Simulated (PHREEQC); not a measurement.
0.024 g of hydrous ferric oxide (600 m²/g; 0.2 weak and 0.005 strong sites per Fe, Dzombak-Morel constants, diffuse double layer) in 1 kg of water with 0.05 mol/kgw of an inert sodium salt and 0.0028 mmol/kgw CdCl2, at 25 °C; the pH is set by adding NaOH or the inert anion's acid. Oxygen is held at 0.21 atm. No CO2 enters from the air. Precipitation was switched off in this run.

Base run: PHREEQC, ion-association model, wateq4f.dat. Each further column changes one thing. The table gives Cd sorbed (%).

```tsv
pH	base	background salt from 0.05 to 0.005 mol/kgw	oxide from 0.024 to 0.12 g/kgw	6.4e-06 mol/kgw NiCl2 added
3	0.0	0.0	0.0	0.0
4.12	0.0	0.0	0.0	0.0
4.88	0.0	0.0	0.1	0.0
6	2.4	2.5	11.1	2.2
7.12	38.9	41.3	89.2	19.0
7.88	72.7	78.1	99.5	52.5
9	99.5	99.7	100.0	98.5
```

The oxide is taken as insoluble; below pH 4 it would dissolve.
